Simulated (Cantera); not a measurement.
## Al + HF + H₂ (aluminium and copper etching)

Input: 1 mol Al, 1.3 mol HF, a varied amount of H₂, held at 1225 K and 133 Pa.

Cantera equilibrium calculation (NASA polynomials, part measured and part estimated; ideal gas, pure solids and liquids). Candidate condensed phases: Al, AlF₃; 18 gas species. The tables' values for AlF₂ are old estimates; treat these amounts as uncertain. Equilibrium is a limit: real reactors are often held back by kinetics, nucleation or transport.

From 0.46 mol H₂ to 9.1 mol H₂ nothing is condensed. The main Al-bearing gas is AlF throughout.

| n(H₂) (mol) | log p H₂ | log p AlF | log p AlF₃ | log p AlF₂ | log p HF | log p Al₂F₆ |
|---|---|---|---|---|---|---|
| 0.46 | -3.15 | -3.28 | -4.08 | -4.61 | -6.55 | -7.23 |
| 1.7 | -3.03 | -3.48 | -4.29 | -4.81 | -6.49 | -7.63 |
| 2.9 | -2.98 | -3.61 | -4.42 | -4.95 | -6.47 | -7.90 |
| 4.2 | -2.96 | -3.72 | -4.53 | -5.06 | -6.45 | -8.12 |
| 5.4 | -2.94 | -3.80 | -4.61 | -5.14 | -6.45 | -8.28 |
| 6.6 | -2.93 | -3.87 | -4.68 | -5.21 | -6.44 | -8.42 |
| 7.8 | -2.92 | -3.93 | -4.74 | -5.27 | -6.44 | -8.54 |
| 9.1 | -2.92 | -3.99 | -4.80 | -5.32 | -6.44 | -8.65 |
log p: log10 of the partial pressure in bar; nothing condenses.
